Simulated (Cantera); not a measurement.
## Dilute partial oxidation

An isothermal, constant-pressure homogeneous reactor starts with C₂H₄ : O₂ : N₂ = 0.0027 : 0.0041 : 1 (molar parts), equivalence ratio 2.0, at 1300 K and 3750 Torr.

Model: GRI-Mech 3.0 (53 species, 325 reactions), integrated in Cantera. GRI-Mech 3.0 was tuned for natural gas; its chemistry of ethylene as a main component is partial and can be far from experiment.

| t (s) | x C₂H₄ | x O₂ | x CH₃ | x C₂H₂ | x NO₂ | x CH₂O | x OH |
|---|---|---|---|---|---|---|---|
| 2.00e-6 | 0.00268 | 0.00407 | <1e-12 | 1.53e-9 | <1e-12 | <1e-12 | <1e-12 |
| 1.20e-5 | 0.00268 | 0.00407 | 6.75e-12 | 9.16e-9 | <1e-12 | 4.38e-12 | 2.19e-12 |
| 7.19e-5 | 0.00268 | 0.00407 | 1.30e-9 | 5.58e-8 | <1e-12 | 6.86e-10 | 1.92e-10 |
| 0.000431 | 0.00153 | 0.00304 | 2.65e-5 | 0.000226 | 1.40e-10 | 5.54e-5 | 5.19e-6 |
| 0.00258 | 0.000433 | 0.00133 | 9.21e-6 | 0.000358 | 2.05e-10 | 1.41e-5 | 7.07e-7 |
| 0.0155 | 0.000109 | 0.000441 | 2.83e-6 | 0.000308 | 1.20e-10 | 2.97e-6 | 8.11e-8 |
| 0.0928 | 3.22e-5 | 0.000116 | 8.04e-7 | 0.000269 | 3.27e-11 | 5.24e-7 | 9.59e-9 |
| 0.557 | 1.08e-5 | 2.20e-5 | 2.14e-7 | 0.000257 | 4.57e-12 | 7.50e-8 | 1.67e-9 |
| 3.34 | 6.84e-6 | 1.98e-6 | 6.65e-8 | 0.000252 | <1e-12 | 7.91e-9 | 4.58e-10 |
| 20.0 | 7.38e-6 | 5.87e-10 | 5.04e-8 | 0.000251 | <1e-12 | 1.60e-9 | 3.33e-10 |
x: mole fraction; the columns are a selection and need not sum to one.

Equilibrium at this temperature and pressure: C₂H₄ <1e-12, O₂ <1e-12, CH₃ <1e-12, C₂H₂ <1e-12, NO₂ <1e-12, CH₂O 3.65e-11, OH 1.80e-10 (gas phase only).
